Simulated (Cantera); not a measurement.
Standard-state values (1 bar) from the NASA 1993 polynomials, evaluated with Cantera. Values are per mole of reaction as written; species without (g) are pure solids or liquids, kept so even where they would boil at 1 bar.

3 TiCl2 = Ti + 2 TiCl3(g), with ΔH° = 467.7 kJ and ΔS° = 402.3 J/K at 300 K.

Problem. How far is the shortcut ΔG° ≈ ΔH°(300 K) − T·ΔS°(300 K) from the full temperature-dependent value at 573, 648, 723, 798, 873, 948, 1023, 1098, 1173, 1248 K?

Solution. 
| T (K) | shortcut (kJ) | full (kJ) | difference (kJ) | difference in log10 K | condensed phases |
|---|---|---|---|---|---|
| 573 | 237.2 | 240.9 | -3.7 | 0.33 | TiCl2(s), Ti(α) |
| 648 | 207.1 | 212.8 | -5.7 | 0.46 | TiCl2(s), Ti(α) |
| 723 | 176.9 | 185.0 | -8.1 | 0.58 | TiCl2(s), Ti(α) |
| 798 | 146.7 | 157.5 | -10.8 | 0.71 | TiCl2(s), Ti(α) |
| 873 | 116.6 | 130.4 | -13.8 | 0.83 | TiCl2(s), Ti(α) |
| 948 | 86.4 | 103.6 | -17.2 | 0.95 | TiCl2(s), Ti(α) |
| 1023 | 56.2 | 77.1 | -20.9 | 1.07 | TiCl2(s), Ti(α) |
| 1098 | 26.1 | 50.9 | -24.9 | 1.18 | TiCl2(s), Ti(α) |
| 1173 | -4.1 | 25.0 | -29.1 | 1.29 | TiCl2(s), Ti(β) |
| 1248 | -34.3 | -0.9 | -33.4 | 1.40 | TiCl2(s), Ti(β) |
The shortcut ignores heat capacities and the phase changes listed.
